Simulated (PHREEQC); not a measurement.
Predominance of As at 25 °C: total As 0.0008 mol/kgw, in an inert sodium salt; pH is set by adding NaOH or an inert acid, and the ionic strength runs from 0.0034 to 0.14 mol/kgw over the map. No CO2 enters from the air. The second axis is pe, inside the stability field of water, with full redox equilibrium. Only these solids could form: Arsenolite, As_native.  Each point names the form that holds most of the As.

The numbers come from PHREEQC with the ion-association model, wateq4f.dat.

**Question.** Which form predominates at each of these points? (1) pH 6, pe 8 (Eh 0.47 V); (2) pH 2, pe 3.5 (Eh 0.21 V); (3) pH 10, pe -1 (Eh -0.06 V); (4) pH 6, pe 12.5 (Eh 0.74 V); (5) pH 1, pe 0.5 (Eh 0.03 V); (6) pH 4, pe -2.5 (Eh -0.15 V); (7) pH 1, pe 15.5 (Eh 0.92 V).

**Answer.** (1) H2AsO4-; (2) H3AsO3 (aq); (3) HAsO4-2; (4) H2AsO4-; (5) As_native (solid); (6) As_native (solid); (7) H3AsO4 (aq).

Phases and species missing from the database can't appear, and slow reactions may keep a real system off this map.
